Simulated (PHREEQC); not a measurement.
Part of a PHREEQC output (ion-association model, phreeqc.dat) (species under 1e-09 mol/kgw left out):

```
Initial solution 1.

-----------------------------Solution composition------------------------------

	Elements           Molality       Moles

	Al                2.250e-05   2.250e-05
	B                 5.430e-06   5.430e-06
	Ca                1.170e-03   1.170e-03
	Cl                6.270e-04   6.270e-04
	K                 6.390e-06   6.390e-06
	Mg                1.030e-03   1.030e-03
	Mn(2)             2.370e-06   2.370e-06
	Na                1.023e-03   1.023e-03  Charge balance
	S(6)              2.700e-03   2.700e-03
	Sr                4.090e-06   4.090e-06

----------------------------Description of solution----------------------------

                                       pH  =   3.380
                                       pe  =  10.100
    Specific Conductance (µS/cm,  20°C)  = 660
                        Density (g/cm³)  =   0.99857
                               Volume (L)  =   1.00181
                        Activity of water  =   1.000
                 Ionic strength (mol/kgw)  =   9.327e-03
                       Mass of water (kg)  =   1.000e+00
                 Total alkalinity (eq/kg)  =  -5.169e-04
                       Temperature (°C)  =  20.00
                  Electrical balance (eq)  =   8.686e-13
 Percent error, 100*(Cat-|An|)/(Cat+|An|)  =   0.00
                               Iterations  =   8
                                  Total H  = 1.110130e+02
                                  Total O  = 5.551703e+01

----------------------------Distribution of species----------------------------

                                               Log       Log       Log    mole V
   Species          Molality    Activity  Molality  Activity     Gamma  cm³/mol

   H+              4.550e-04   4.169e-04    -3.342    -3.380    -0.038      0.00
   H2O             5.551e+01   9.999e-01     1.744    -0.000     0.000     18.05
Al            2.250e-05
   AlSO4+          1.507e-05   1.366e-05    -4.822    -4.865    -0.043     (0)
   Al+3            6.640e-06   3.020e-06    -5.178    -5.520    -0.342    -41.56
   Al(SO4)2-       7.111e-07   6.444e-07    -6.148    -6.191    -0.043     (0)
   AlOH+2          7.606e-08   5.179e-08    -7.119    -7.286    -0.167    -27.39
B             5.430e-06
   H3BO3           5.430e-06   5.442e-06    -5.265    -5.264     0.001     38.83
Ca            1.170e-03
   Ca+2            9.931e-04   6.759e-04    -3.003    -3.170    -0.167    -18.01
   CaSO4           1.764e-04   1.767e-04    -3.754    -3.753     0.001      7.30
   CaHSO4+         4.993e-07   4.521e-07    -6.302    -6.345    -0.043     (0)
Cl            6.270e-04
   Cl-             6.270e-04   5.670e-04    -3.203    -3.246    -0.044     17.97
   MnCl+           3.532e-09   3.205e-09    -8.452    -8.494    -0.042     -4.39
K             6.390e-06
   K+              6.328e-06   5.721e-06    -5.199    -5.243    -0.044      8.89
   KSO4-           6.186e-08   5.619e-08    -7.209    -7.250    -0.042     34.02
Mg            1.030e-03
   Mg+2            8.480e-04   5.806e-04    -3.072    -3.236    -0.165    -21.44
   MgSO4           1.820e-04   1.824e-04    -3.740    -3.739     0.001      5.63
Mn(2)         2.370e-06
   Mn+2            2.025e-06   1.388e-06    -5.694    -5.858    -0.164    -20.00
   MnSO4           3.414e-07   3.421e-07    -6.467    -6.466     0.001     24.92
   MnCl+           3.532e-09   3.205e-09    -8.452    -8.494    -0.042     -4.39
Na            1.023e-03
   Na+             1.016e-03   9.211e-04    -2.993    -3.036    -0.042     -1.67
   NaSO4-          7.517e-06   6.829e-06    -5.124    -5.166    -0.042     14.42
S(6)          2.700e-03
   SO4-2           2.255e-03   1.528e-03    -2.647    -2.816    -0.169     14.03
   MgSO4           1.820e-04   1.824e-04    -3.740    -3.739     0.001      5.63
   CaSO4           1.764e-04   1.767e-04    -3.754    -3.753     0.001      7.30
   HSO4-           6.145e-05   5.564e-05    -4.211    -4.255    -0.043     39.97
   AlSO4+          1.507e-05   1.366e-05    -4.822    -4.865    -0.043     (0)
   NaSO4-          7.517e-06   6.829e-06    -5.124    -5.166    -0.042     14.42
   Al(SO4)2-       7.111e-07   6.444e-07    -6.148    -6.191    -0.043     (0)
   SrSO4           6.555e-07   6.569e-07    -6.183    -6.182     0.001     24.04
   CaHSO4+         4.993e-07   4.521e-07    -6.302    -6.345    -0.043     (0)
   MnSO4           3.414e-07   3.421e-07    -6.467    -6.466     0.001     24.92
   KSO4-           6.186e-08   5.619e-08    -7.209    -7.250    -0.042     34.02
Sr            4.090e-06
   Sr+2            3.434e-06   2.342e-06    -5.464    -5.631    -0.166    -17.49
   SrSO4           6.555e-07   6.569e-07    -6.183    -6.182     0.001     24.04

------------------------------Saturation indices-------------------------------

  Phase               SI** log IAP   log K(293 K,   1 atm)

  Al(OH)3(a)       -6.51      4.62   11.13  Al(OH)3
  Alunite          -6.38     -7.15   -0.77  KAl3(SO4)2(OH)6
  Celestite        -1.82     -8.45   -6.63  SrSO4
  Gibbsite         -3.78      4.62    8.40  Al(OH)3
  Gypsum           -1.41     -5.99   -4.58  CaSO4:2H2O
  H2(g)           -27.00    -30.09   -3.09  H2
  H2O(g)           -1.63     -0.00    1.63  H2O
  Halite           -7.85     -6.28    1.57  NaCl
  Hausmannite     -32.62     29.67   62.29  Mn3O4
  Manganite       -10.96     14.38   25.34  MnOOH
  O2(g)           -30.99    -33.85   -2.85  O2
  Pyrochroite     -14.30      0.90   15.20  Mn(OH)2
  Pyrolusite      -14.33     27.86   42.19  MnO2:H2O
  Sylvite          -9.36     -8.49    0.87  KCl

**For a gas, SI = log10(fugacity). Fugacity = pressure * phi / 1 atm.
  For ideal gases, phi = 1.
```

Task: What share of the Al does its main species hold, and what mean charge does dissolved Al carry?

Result: AlSO4+ holds 67 % of the Al; over all its species the charge per Al is 1.53.

No solid was allowed to form. Rows of some solids may be left out of the saturation table.
